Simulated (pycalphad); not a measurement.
An equivalent pycalphad script:

```python
from pycalphad import Database, equilibrium, calculate, variables as v
import numpy as np
db = Database('COST507.tdb')
comps = ['HF', 'B', 'VA']
phases = ['B2M', 'BCC_A2', 'BETA_RHOMBO_B', 'BM', 'HCP_A3', 'LIQUID']
eq = equilibrium(db, comps, phases, {v.X('B'): 0.0033, v.T: np.arange(3400, 499, -75), v.P: 101325, v.N: 1}, output=['HM', 'SM'])
```

All values are pycalphad results on the COST 507 light-alloy database (1999) (1 atm), not direct measurements. The data set is of 1999 and partly superseded. Amounts are mole fractions of atoms. Kinetics are ignored, which matters at the lower temperatures.

Results at three of the temperatures:

```
T = 3025.00 K, P = 101325 Pa, N = 1 mol of atoms
G = -268464 J/mol, H = 128456 J/mol, S = 131.21 J/(mol K)  (SER reference)
chemical potentials (J/mol): Hf -268034, B -398213
phase             fraction      x(Hf)       x(B)
LIQUID              1.0000     0.9967     0.0033
```

```
T = 2575.00 K, P = 101325 Pa, N = 1 mol of atoms
G = -210968 J/mol, H = 108675 J/mol, S = 124.13 J/(mol K)  (SER reference)
chemical potentials (J/mol): Hf -210545, B -338821
phase             fraction      x(Hf)       x(B)
LIQUID              1.0000     0.9967     0.0033
```

```
T = 775.00 K, P = 101325 Pa, N = 1 mol of atoms
G = -41169 J/mol, H = 12504 J/mol, S = 69.25 J/(mol K)  (SER reference)
chemical potentials (J/mol): Hf -40760, B -164789
phase             fraction      x(Hf)       x(B)
HCP_A3              0.9934     1.0000   1.67e-05
BM                  0.0066     0.5000     0.5000
```

Changes of the phase set, refined by bisection:

```tsv
T (°C)	phases above	phases below
2226.9	LIQUID	BCC_A2 + LIQUID
2107.9	BCC_A2 + LIQUID	BCC_A2
1765.6	BCC_A2	BCC_A2 + HCP_A3
1753.4	BCC_A2 + HCP_A3	HCP_A3
1232.6	HCP_A3	BM + HCP_A3
```

Database names, with the compositions (at.%) that they take in these runs: BM: Hf 50 B 50. BCC_A2 is bcc; HCP_A3 is hcp.
